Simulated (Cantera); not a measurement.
Charge: 1 mol Al, 1.1 mol F2, 3.9 mol H2, held at 1200 K and 0.000470 bar.

These are equilibrium values from Cantera (NASA tables, ideal gas, pure condensed phases), not measurements of a reactor. Candidate condensed phases: Al, AlF3; 18 gas species. The tables' values for AlF2 are old estimates; treat these amounts as uncertain. Kinetics and transport are ignored.

Base state: H2 0.795, AlF3 0.117, AlF 0.0770, AlF2 0.0102, HF 0.000910, Al2F6 8.39e-5 (mole fractions); condensed: gas only.

Q: What changes in the equilibrium state with this change: F2 from 1.1 to 1.6 mol?

A: 
```csv
species,before,after
H2,0.795,0.760
AlF3,0.117,0.199
HF,0.000910,0.0405
AlF,0.0770,6.33e-5
AlF2,0.0102,0.000383
Al2F6,8.39e-5,0.000244
```
